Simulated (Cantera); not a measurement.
# Reactions in the system Cl-H-N-Sr

Cantera with NASA thermochemical tables; ideal gases at 1 bar, condensed phases pure. Values are per mole of reaction as written; species without (g) are pure solids or liquids, kept so even where they would boil at 1 bar.

2 NH3(g) + SrCl2 + 2 H(g) → Sr + 2 NH4Cl

```tsv
T (K)	ΔH° (kJ)	ΔS° (J/K)	ΔG° (kJ)	log10 K
300	-144.3	-484.8	1.1	-0.19
473	-131.6	-455.0	83.7	-9.24
498	-131.5	-454.9	95.0	-9.97
523	-131.4	-454.7	106.4	-10.63
548	-131.2	-454.4	117.8	-11.22
573	-130.9	-453.8	129.1	-11.77
598	-130.6	-453.2	140.5	-12.27
623	-130.1	-452.5	151.8	-12.72
648	-129.6	-451.6	163.1	-13.14
```
